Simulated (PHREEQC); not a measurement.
Part of a PHREEQC output (ion-association model, phreeqc.dat) (species under 1e-09 mol/kgw left out):

```
Initial solution 1.

-----------------------------Solution composition------------------------------

	Elements           Molality       Moles

	C(4)              4.513e-06   4.513e-06  Equilibrium with CO2(g)
	Cl                3.400e-02   3.400e-02
	Cu(2)             1.700e-02   1.700e-02
	S(6)              4.300e-04   4.300e-04

----------------------------Description of solution----------------------------

                                       pH  =   3.161      Charge balance
                                       pe  =   4.000
    Specific Conductance (µS/cm,  90°C)  = 8719
                        Density (g/cm³)  =   0.96742
                               Volume (L)  =   1.03608
                        Activity of water  =   0.999
                 Ionic strength (mol/kgw)  =   4.040e-02
                       Mass of water (kg)  =   1.000e+00
                 Total alkalinity (eq/kg)  =  -8.600e-04
                       Total CO2 (mol/kg)  =   4.513e-06
                       Temperature (°C)  =  90.00
                  Electrical balance (eq)  =   2.013e-12
 Percent error, 100*(Cat-|An|)/(Cat+|An|)  =   0.00
                               Iterations  =   9
                                  Total H  = 1.110133e+02
                                  Total O  = 5.550795e+01

----------------------------Distribution of species----------------------------

                                               Log       Log       Log    mole V
   Species          Molality    Activity  Molality  Activity     Gamma  cm³/mol

   H+              8.164e-04   6.904e-04    -3.088    -3.161    -0.073      0.00
   H2O             5.551e+01   9.992e-01     1.744    -0.000     0.000     18.66
C(4)          4.513e-06
   CO2             4.501e-06   4.543e-06    -5.347    -5.343     0.004     38.10
   CuHCO3+         8.916e-09   7.233e-09    -8.050    -8.141    -0.091     (0)
   HCO3-           3.355e-09   2.753e-09    -8.474    -8.560    -0.086     25.54
Cl            3.400e-02
   Cl-             2.836e-02   2.287e-02    -1.547    -1.641    -0.094     17.12
   CuCl+           5.445e-03   4.402e-03    -2.264    -2.356    -0.092     -7.73
   CuCl2           9.537e-05   9.626e-05    -4.021    -4.017     0.004     70.03
   CuCl3-          2.487e-08   2.011e-08    -7.604    -7.697    -0.092     (0)
Cu(2)         1.700e-02
   Cu+2            1.130e-02   5.243e-03    -1.947    -2.280    -0.334    -28.10
   CuCl+           5.445e-03   4.402e-03    -2.264    -2.356    -0.092     -7.73
   CuSO4           1.556e-04   1.571e-04    -3.808    -3.804     0.004     17.28
   CuCl2           9.537e-05   9.626e-05    -4.021    -4.017     0.004     70.03
   Cu2(OH)2+2      1.163e-06   5.039e-07    -5.934    -6.298    -0.363     (0)
   CuOH+           9.385e-08   7.587e-08    -7.028    -7.120    -0.092     (0)
   CuCl3-          2.487e-08   2.011e-08    -7.604    -7.697    -0.092     (0)
   CuHCO3+         8.916e-09   7.233e-09    -8.050    -8.141    -0.091     (0)
S(6)          4.300e-04
   SO4-2           2.284e-04   1.015e-04    -3.641    -3.994    -0.352     15.22
   CuSO4           1.556e-04   1.571e-04    -3.808    -3.804     0.004     17.28
   HSO4-           4.599e-05   3.731e-05    -4.337    -4.428    -0.091     41.35

------------------------------Saturation indices-------------------------------

  Phase               SI** log IAP   log K(363 K,   1 atm)

  CO2(g)           -3.40     -5.34   -1.94  CO2	 Pressure   0.0 atm, phi 1.000
  H2(g)           -14.59    -17.70   -3.12  H2
  H2O(g)           -0.16     -0.00    0.16  H2O
  O2(g)           -36.64    -39.75   -3.11  O2

**For a gas, SI = log10(fugacity). Fugacity = pressure * phi / 1 atm.
  For ideal gases, phi = 1.
```

Problem. What share of the S does its main species hold, and what mean charge does dissolved S carry?

Solution. SO4-2 holds 53 % of the S; over all its species the charge per S is -1.17.

No solid was allowed to form. At this temperature some constants are extrapolated from 25 °C, and those without enthalpy data are left unchanged. Rows of some solids may be left out of the saturation table. The pe isn't typed and stays at its default of 4, so the indices of metals, sulfur and redox gases mean little. The printed conductance leaves out ions that have no diffusion coefficient in the database. Solids whose constants lack an enthalpy keep their 25 °C log K in the table.
